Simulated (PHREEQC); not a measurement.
Part of a PHREEQC output (Pitzer model, pitzer.dat) (species under 1e-09 mol/kgw left out):

```
Initial solution 1.

-----------------------------Solution composition------------------------------

	Elements           Molality       Moles

	Cl                1.300e+00   1.300e+00
	Mg                1.700e-01   1.700e-01
	Na                2.000e-01   2.000e-01
	S(6)              1.700e-01   1.700e-01

----------------------------Description of solution----------------------------

                                       pH  =  -0.099      Charge balance
                                       pe  =   4.000
    Specific Conductance (µS/cm,  25°C)  = 260102
                        Density (g/cm³)  =   1.04030
                               Volume (L)  =   1.03072
                        Activity of water  =   0.947
                 Ionic strength (mol/kgw)  =   1.727e+00
                       Mass of water (kg)  =   1.000e+00
                 Total alkalinity (eq/kg)  =  -1.100e+00
                       Temperature (°C)  =  25.00
                  Electrical balance (eq)  =   3.262e-10
 Percent error, 100*(Cat-|An|)/(Cat+|An|)  =   0.00
                               Iterations  =  21
                         Gamma iterations  =   5
                      Osmotic coefficient  =   1.07323
                         Density of water  =   0.99704
                                  Total H  = 1.121124e+02
                                  Total O  = 5.618622e+01

----------------------------Distribution of species----------------------------

                                                    MacInnes  MacInnes
                                MacInnes       Log       Log       Log    mole V
   Species          Molality    Activity  Molality  Activity     Gamma  cm³/mol

   H+              9.735e-01   1.255e+00    -0.012     0.099     0.110      0.00
   H2O             5.551e+01   9.471e-01     1.744    -0.024     0.000     18.07
Cl            1.300e+00
   Cl-             1.300e+00   7.518e-01     0.114    -0.124    -0.238     19.21
Mg            1.700e-01
   Mg+2            1.700e-01   9.114e-02    -0.770    -1.040    -0.271    -19.76
Na            2.000e-01
   Na+             2.000e-01   1.967e-01    -0.699    -0.706    -0.007      0.03
S(6)          1.700e-01
   HSO4-           1.265e-01   8.957e-02    -0.898    -1.048    -0.150     41.34
   SO4-2           4.349e-02   7.491e-04    -1.362    -3.125    -1.764     20.80

------------------------------Saturation indices-------------------------------

  Phase               SI** log IAP   log K(298 K,   1 atm)

  Bischofite       -6.02     -1.43    4.59  MgCl2:6H2O
  Brucite         -18.39    -29.27  -10.88  Mg(OH)2
  Epsomite         -2.48     -4.33   -1.85  MgSO4:7H2O
  H2O(g)           -1.53     -0.02    1.50  H2O
  Halite           -2.41     -0.83    1.58  NaCl
  Hexahydrite      -2.74     -4.31   -1.57  MgSO4:6H2O
  Kieserite        -3.92     -4.19   -0.27  MgSO4:H2O
  Leonhardite      -3.37     -4.26   -0.89  MgSO4:4H2O
  MgCl2_2H2O      -15.89     -1.34   14.56  MgCl2:2H2O
  MgCl2_4H2O       -8.36     -1.38    6.98  MgCl2:4H2O
  Mirabilite       -3.53     -4.77   -1.24  Na2SO4:10H2O
  Pentahydrite     -3.00     -4.28   -1.28  MgSO4:5H2O
  Thenardite       -4.24     -4.54   -0.30  Na2SO4

**For a gas, SI = log10(fugacity). Fugacity = pressure * phi / 1 atm.
  For ideal gases, phi = 1.
```

Problem. What share of the S does its main species hold, and what mean charge does dissolved S carry?

Solution. HSO4- holds 74 % of the S; over all its species the charge per S is -1.26.

This is a speciation only: nothing precipitates in the calculation. Species that the database lacks are ignored. In brines, pH and single-ion activities rest on the MacInnes convention. Rows of some solids may be left out of the saturation table. The pe isn't typed and stays at its default of 4, so the indices of metals, sulfur and redox gases mean little.
